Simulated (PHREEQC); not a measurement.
Part of a PHREEQC output (ion-association model, phreeqc.dat) (species under 1e-09 mol/kgw left out):

```
Initial solution 1.

-----------------------------Solution composition------------------------------

	Elements           Molality       Moles

	Al                1.200e-02   1.200e-02
	C(4)              1.800e-01   1.800e-01
	Na                4.080e-01   4.080e-01

----------------------------Description of solution----------------------------

                                       pH  =  12.374      Charge balance
                                       pe  =   4.000
    Specific Conductance (µS/cm,  25°C)  = 23986
                        Density (g/cm³)  =   1.01934
                               Volume (L)  =   1.00255
                        Activity of water  =   0.991
                 Ionic strength (mol/kgw)  =   3.778e-01
                       Mass of water (kg)  =   1.000e+00
                 Total alkalinity (eq/kg)  =   4.440e-01
                       Total CO2 (mol/kg)  =   1.800e-01
                       Temperature (°C)  =  25.00
                  Electrical balance (eq)  =   1.553e-13
 Percent error, 100*(Cat-|An|)/(Cat+|An|)  =   0.00
                               Iterations  =  13
                                  Total H  = 1.110969e+02
                                  Total O  = 5.613047e+01

----------------------------Distribution of species----------------------------

                                               Log       Log       Log    mole V
   Species          Molality    Activity  Molality  Activity     Gamma  cm³/mol

   OH-             3.626e-02   2.375e-02    -1.441    -1.624    -0.184     -3.15
   H2O             5.551e+01   9.910e-01     1.744    -0.004     0.000     18.07
Al            1.200e-02
   Al(OH)4-        1.200e-02   8.221e-03    -1.921    -2.085    -0.164     (0)
   Al(OH)3         1.704e-09   1.859e-09    -8.769    -8.731     0.038     (0)
C(4)          1.800e-01
   NaCO3-          1.049e-01   7.666e-02    -0.979    -1.115    -0.136      1.29
   CO3-2           7.480e-02   1.879e-02    -1.126    -1.726    -0.600     -2.89
   HCO3-           2.390e-04   1.692e-04    -3.622    -3.772    -0.150     26.10
   NaHCO3          1.911e-05   2.085e-05    -4.719    -4.681     0.038      1.80
Na            4.080e-01
   Na+             3.030e-01   2.191e-01    -0.518    -0.659    -0.141     -0.74
   NaCO3-          1.049e-01   7.666e-02    -0.979    -1.115    -0.136      1.29
   NaHCO3          1.911e-05   2.085e-05    -4.719    -4.681     0.038      1.80

------------------------------Saturation indices-------------------------------

  Phase               SI** log IAP   log K(298 K,   1 atm)

  Al(OH)3(a)       -2.59      8.21   10.80  Al(OH)3
  CO2(g)           -8.32     -9.79   -1.47  CO2
  Gibbsite          0.10      8.21    8.11  Al(OH)3
  H2(g)           -32.80    -35.90   -3.10  H2
  H2O(g)           -1.51     -0.00    1.50  H2O
  O2(g)           -17.70    -20.59   -2.89  O2

**For a gas, SI = log10(fugacity). Fugacity = pressure * phi / 1 atm.
  For ideal gases, phi = 1.
```

What share of the Na does its main species hold, and what mean charge does dissolved Na carry?

Na+ holds 74 % of the Na; over all its species the charge per Na is 0.49.

Precipitation was switched off in this run. The solution is supersaturated, for example in Gibbsite (slow to form), so a real one may precipitate; this is no full list. Complexes and solids missing from the database can't appear. Rows of some solids may be left out of the saturation table. The pe isn't typed and stays at its default of 4, so the indices of metals, sulfur and redox gases mean little.
